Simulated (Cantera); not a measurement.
Charge: 1 mol CH₃OH, 0.12 mol NH₃, held at 2998.15 K and 13.3 mbar.

Method: chemical equilibrium by Gibbs-energy minimisation in Cantera with the NASA 1993 tables (ideal gas, pure condensed phases). Candidate condensed phases: C, C₆H₆, C₇H₈, C₈H₁₈, H₂O; 136 gas species. Rates play no part.

Problem. What is the equilibrium state?

Solution. 
* **x(H)**: 0.584
* **x(CO)**: 0.219
* **x(H₂)**: 0.184
* **x(N₂)**: 0.0131
* **x(N)**: 1.36e-5
* **x(HCN)**: 1.02e-5
* **x(O)**: 9.28e-6
* **x(OH)**: 4.78e-6
* **x(H₂O)**: 4.55e-6
* **gas amount**: 4.576 mol
* **log10 activity of C(graphite) (absent)**: -2.98
